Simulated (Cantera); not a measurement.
What does this Cantera script print?

```python
import numpy as np
import cantera as ct

gas_names = """
    C CH CH2 CH3 CH2OH CH3O CH4 CH3OH CN CO CO2 COOH C2 C2H CHCO,ketyl C2H2,acetylene C2H2,vinylidene
    CH2CO,ketene C2H3,vinyl CH3CN CH3CO,acetyl C2H4 C2H4O,ethylen CH3CHO,ethanal CH3COOH (HCOOH)2 C2H5
    C2H6 CH3OCH3 C2H5OH CCN CNC C2N2 C2O C3 C3H3,propargyl C3H4,allene C3H4,propyne C3H4,cyclo-
    C3H5,allyl C3H6,propylene C3H6,cyclo- C3H6O C3H7,n-propyl C3H7,i-propyl C3H8 C3H8O,1propanol
    C3H8O,2propanol C3O2 C4 C4H2 C4H4,1,3-cyclo- C4H6,butadiene C4H6,2-butyne C4H6,cyclo- C4H8,1-butene
    C4H8,cis2-buten C4H8,tr2-butene C4H8,isobutene C4H8,cyclo- (CH3COOH)2 C4H9,n-butyl C4H9,i-butyl
    C4H9,s-butyl C4H9,t-butyl C4H10,isobutane C4H10,n-butane C4N2 C5 C5H6,1,3cyclo- C5H8,cyclo-
    C5H10,1-pentene C5H10,cyclo- C5H11,pentyl C5H11,t-pentyl C5H12,n-pentane C5H12,i-pentane
    CH3C(CH3)2CH3 C6H2 C6H5,phenyl C6H5O,phenoxy C6H6 C6H5OH,phenol C6H10,cyclo- C6H12,1-hexene
    C6H12,cyclo- C6H13,n-hexyl C7H7,benzyl C7H8 C7H8O,cresol C7H14,1-heptene C7H15,n-heptyl
    C7H16,n-heptane C8H8,styrene C8H10,ethylbenz C8H16,1-octene C8H17,n-octyl C8H18,isooctane
    C8H18,n-octane C9H19,n-nonyl C10H8,naphthale C10H21,n-decyl C12H9,o-bipheny C12H10,bipheny H HCN HCO
    HCCN HNC HNCO HNO HNO2 HNO3 HO2 H2 HCHO,formaldehy HCOOH H2O H2O2 N NCO NH NH2 NH3 NH2OH NO NO2 NO3
    N2 N2H2 N2H4 N2O O OH O2 O3 Si SiC SiC2 SiC4H12 SiH SiH2 SiH3 SiH4 SiN SiO SiO2 Si2 Si2C Si2N Si3
""".split()
cond_names = """
    C(gr) C6H6(L) C7H8(L) C8H18(L),n-octa H2O(s) H2O(L) Si(cr) Si(L) SiC(b) SiO2(Lqz) SiO2(hqz) SiO2(L)
    Si2N2O(s) Si3N4(a)
""".split()


def load(file, names, dense=False):
    # The tables refer to 1 bar. Condensed volumes are neglected.
    table = {s.name: s for s in ct.Species.list_from_file(file)}
    out = []
    for n in names:
        d = dict(table[n].input_data)
        d["thermo"] = dict(d["thermo"], **{"reference-pressure": 1e5})
        if dense:
            d["equation-of-state"] = {"model": "constant-volume", "density": "1e6 g/cm^3"}
        out.append(ct.Species.from_dict(d))
    return out


gas = ct.Solution(thermo="ideal-gas", species=load("nasa_gas.yaml", gas_names))
cond = {s.name: ct.Solution(thermo="fixed-stoichiometry", species=[s], name=s.name)
        for s in load("nasa_condensed.yaml", cond_names, dense=True)}
atoms = {
    'Si': {'Si': 1},
    'CO': {'C': 1, 'O': 1},
    'NH3': {'N': 1, 'H': 3},
}
top_T = {'C(gr)': 4500, 'SiC(b)': 3050, 'Si2N2O(s)': 2100, 'Si3N4(a)': 2400}  # K; cautious upper limits of use, not melting points


def equilibrate(T, P, feed):
    n = {}
    for name, mol in feed.items():
        for a, k in atoms[name].items():
            n[a] = n.get(a, 0.0) + k * mol
    gas.TPX = T, P, n
    mass = sum(n.values()) * gas.mean_molecular_weight
    gas.equilibrate("TP")
    valid = [c for c in cond.values() if c.min_temp <= T <= top_T.get(c.name, c.max_temp)]
    mix = ct.Mixture([(gas, mass / gas.mean_molecular_weight)] + [(c, 0.0) for c in valid])
    mix.T, mix.P = T, P
    mix.equilibrate("TP", solver="vcs", rtol=1e-11, max_steps=5000)
    return mix


results = []
feed = {'Si': 1, 'CO': 8.4, 'NH3': 2.1}  # mol
P = 32000  # Pa
for T in [823, 973, 1123, 1273, 1423, 1573, 1723, 1873, 2023]:
    mix = equilibrate(T, P, feed)
    results.append((T, P, feed, dict(zip(mix.species_names, mix.species_moles))))

top = {s: max(r[3][s] / sum(r[3][g] for g in gas_names) for r in results) for s in gas_names}
cols = sorted((s for s in top if top[s] > 0.001), key=lambda s: -top[s])[:5]
seen = [c for c in cond_names if any(r[3].get(c, 0) > 1e-12 for r in results)]
print("log10 of partial pressures in bar; condensed amounts in mol")
print(f"{'T/K':>10s}" + "".join(f"{s[:9]:>10s}" for s in cols + seen))
for T, P, feed, n in results:
    ng = sum(n[g] for g in gas_names)
    print(f"{T:10.4g}" + "".join(f"{np.log10(max(n[s] / ng * P / 1e5, 1e-99)):10.3f}" for s in cols)
          + "".join(f"{n.get(c, 0):10.4g}" for c in seen))
```

Result:

```
log10 of partial pressures in bar; condensed amounts in mol
       T/K        CO       CO2        H2       H2O        N2     C(gr)    SiC(b) SiO2(Lqz) SiO2(hqz) Si2N2O(s)
       823    -1.350    -1.020    -1.097    -1.325    -1.333     5.095         0         1         0         0
       973    -0.806    -1.612    -1.027    -2.040    -1.454      2.97         0         0         1         0
      1123    -0.722    -2.662    -1.025    -2.927    -1.494     2.101         0         0         1         0
      1273    -0.715    -3.573    -1.023    -3.662    -1.498     2.013         0         0         1         0
      1423    -0.714    -4.294    -1.022    -4.247    -1.499     2.001         0         0         1         0
      1573    -0.665    -4.773    -1.059    -4.707    -1.794    0.5867         0         0   0.05826    0.4698
      1723    -0.664    -5.245    -1.063    -5.098    -1.810    0.5103         0         0         0    0.4837
      1873    -0.694    -5.241    -1.095    -5.029    -1.590         0    0.4762         0         0   0.04231
      2023    -0.698    -5.629    -1.100    -5.361    -1.577         0    0.4934         0         0         0
```

These are equilibrium values from Cantera (NASA tables, ideal gas, pure condensed phases), not measurements of a reactor. Mutual solubility and eutectic melting of coexisting phases are not modelled. The tables hold silica as quartz up to 1696 K and as liquid above; real silica turns to tridymite and cristobalite and melts near 1996 K.
